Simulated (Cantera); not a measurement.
Standard-state values (1 bar) from the NASA 1993 polynomials, evaluated with Cantera. Values are per mole of reaction as written; species without (g) are pure solids or liquids, kept so even where they would boil at 1 bar.

6 NaOH(g) → 2 O3(g) + 3 H2(g) + 6 Na

```json
[
 {"T (K)": "375", "ΔH° (kJ)": "[?]", "ΔS° (J/K)": "[?]", "ΔG° (kJ)": "[?]", "log10 K": "[?]"},
 {"T (K)": "525", "ΔH° (kJ)": "1498.5", "ΔS° (J/K)": "-119.4", "ΔG° (kJ)": "1561.1", "log10 K": "-155.32"},
 {"T (K)": "675", "ΔH° (kJ)": "[?]", "ΔS° (J/K)": "[?]", "ΔG° (kJ)": "[?]", "log10 K": "[?]"},
 {"T (K)": "825", "ΔH° (kJ)": "[?]", "ΔS° (J/K)": "[?]", "ΔG° (kJ)": "[?]", "log10 K": "[?]"},
 {"T (K)": "975", "ΔH° (kJ)": "1520.9", "ΔS° (J/K)": "-88.3", "ΔG° (kJ)": "1607.0", "log10 K": "-86.09"},
 {"T (K)": "1125", "ΔH° (kJ)": "1527.8", "ΔS° (J/K)": "-81.7", "ΔG° (kJ)": "1619.7", "log10 K": "-75.20"},
 {"T (K)": "1275", "ΔH° (kJ)": "1534.9", "ΔS° (J/K)": "-75.7", "ΔG° (kJ)": "1631.5", "log10 K": "-66.84"}
]
```

Q: Complete the blanks.

A: 
- 375, ΔH° (kJ): 1489.7
- 375, ΔS° (J/K): -139.1
- 375, ΔG° (kJ): 1541.9
- 375, log10 K: -214.76
- 675, ΔH° (kJ): 1506.3
- 675, ΔS° (J/K): -106.2
- 675, ΔG° (kJ): 1578.0
- 675, log10 K: -122.11
- 825, ΔH° (kJ): 1513.7
- 825, ΔS° (J/K): -96.3
- 825, ΔG° (kJ): 1593.2
- 825, log10 K: -100.87
